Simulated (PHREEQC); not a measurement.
Part of a PHREEQC output (ion-association model, phreeqc.dat) (species under 1e-09 mol/kgw left out):

```
Initial solution 1.

-----------------------------Solution composition------------------------------

	Elements           Molality       Moles

	F                 1.400e-03   1.400e-03
	N(-3)             9.200e-03   9.200e-03

----------------------------Description of solution----------------------------

                                       pH  =   8.693      Charge balance
                                       pe  =   4.000
    Specific Conductance (µS/cm,  74°C)  = 469
                        Density (g/cm³)  =   0.97541
                               Volume (L)  =   1.02540
                        Activity of water  =   1.000
                 Ionic strength (mol/kgw)  =   1.501e-03
                       Mass of water (kg)  =   1.000e+00
                 Total alkalinity (eq/kg)  =   7.800e-03
                       Temperature (°C)  =  74.00
                  Electrical balance (eq)  =  -6.662e-13
 Percent error, 100*(Cat-|An|)/(Cat+|An|)  =  -0.00
                               Iterations  =   8
                                  Total H  = 1.110416e+02
                                  Total O  = 5.550632e+01

----------------------------Distribution of species----------------------------

                                               Log       Log       Log    mole V
   Species          Molality    Activity  Molality  Activity     Gamma  cm³/mol

   OH-             1.013e-04   9.656e-05    -3.994    -4.015    -0.021     -4.38
   H+              2.121e-09   2.028e-09    -8.673    -8.693    -0.020      0.00
   H2O             5.551e+01   9.998e-01     1.744    -0.000     0.000     18.47
F             1.400e-03
   F-              1.400e-03   1.334e-03    -2.854    -2.875    -0.021     -2.36
   HF              1.058e-08   1.059e-08    -7.975    -7.975     0.000     13.81
N(-3)         9.200e-03
   NH3             7.699e-03   7.701e-03    -2.114    -2.113     0.000     24.53
   NH4+            1.501e-03   1.430e-03    -2.824    -2.845    -0.021     18.03

------------------------------Saturation indices-------------------------------

  Phase               SI** log IAP   log K(347 K,   1 atm)

  H2(g)           -25.58    -28.72   -3.13  H2
  H2O(g)           -0.44     -0.00    0.44  H2O
  NH3(g)           -3.06     -2.11    0.94  NH3
  O2(g)           -18.27    -21.36   -3.10  O2

**For a gas, SI = log10(fugacity). Fugacity = pressure * phi / 1 atm.
  For ideal gases, phi = 1.
```

Problem. What share of the N does its main species hold, and what mean charge does dissolved N carry?

Solution. NH3 holds 84 % of the N; over all its species the charge per N is 0.16.

No solid was allowed to form. At this temperature some constants are extrapolated from 25 °C, and those without enthalpy data are left unchanged. Rows of some solids may be left out of the saturation table. The pe isn't typed and stays at its default of 4, so the indices of metals, sulfur and redox gases mean little. Solids whose constants lack an enthalpy keep their 25 °C log K in the table.
